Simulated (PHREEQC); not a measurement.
PHREEQC input (ion-association model, wateq4f.dat):

```
SOLUTION 1
  temp 50
  units mmol/kgw
  pH 7 charge
  F 34
  N(-3) 17
END
```

Output (species under 1e-08 mol/kgw left out):

```
Initial solution 1.

-----------------------------Solution composition------------------------------

	Elements           Molality       Moles

	F                 3.400e-02   3.400e-02
	N(-3)             1.700e-02   1.700e-02

----------------------------Description of solution----------------------------

                                       pH  =   3.358      Charge balance
                                       pe  =   4.000
                        Activity of water  =   0.999
                 Ionic strength (mol/kgw)  =   1.749e-02
                       Mass of water (kg)  =   1.000e+00
                 Total alkalinity (eq/kg)  =  -1.700e-02
                       Temperature (°C)  =  50.00
                  Electrical balance (eq)  =  -7.132e-17
 Percent error, 100*(Cat-|An|)/(Cat+|An|)  =  -0.00
                               Iterations  =   8
                                  Total H  = 1.110974e+02
                                  Total O  = 5.550622e+01

----------------------------Distribution of species----------------------------

                                               Log       Log       Log    mole V
   Species          Molality    Activity  Molality  Activity     Gamma  cm³/mol

   H+              4.931e-04   4.388e-04    -3.307    -3.358    -0.051      0.00
   H2O             5.551e+01   9.991e-01     1.744    -0.000     0.000     18.23
F             3.400e-02
   F-              1.642e-02   1.426e-02    -1.785    -1.846    -0.061     (0)
   HF              1.498e-02   1.504e-02    -1.825    -1.823     0.002     (0)
   HF2-            1.071e-03   9.302e-04    -2.970    -3.031    -0.061     (0)
   H2F2            2.286e-04   2.295e-04    -3.641    -3.639     0.002     (0)
N(-3)         1.700e-02
   NH4+            1.700e-02   1.482e-02    -1.770    -1.829    -0.060     (0)
   NH3             9.762e-08   9.762e-08    -7.010    -7.010     0.000     (0)

------------------------------Saturation indices-------------------------------

  Phase               SI** log IAP   log K(323 K,   1 atm)

  H2(g)           -14.72    -17.97   -3.25  H2
  H2O(g)           -0.91     -0.00    0.91  H2O
  NH3(g)           -8.32     -7.01    1.31  NH3
  O2(g)           -45.98    -49.01   -3.03  O2

**For a gas, SI = log10(fugacity). Fugacity = pressure * phi / 1 atm.
  For ideal gases, phi = 1.
```

Precipitation was switched off in this run. Species that the database lacks are ignored. Constants without temperature data keep their 25 °C values here. Rows of some solids may be left out of the saturation table. The pe isn't typed and stays at its default of 4, so the indices of metals, sulfur and redox gases mean little. Solids whose constants lack an enthalpy keep their 25 °C log K in the table.
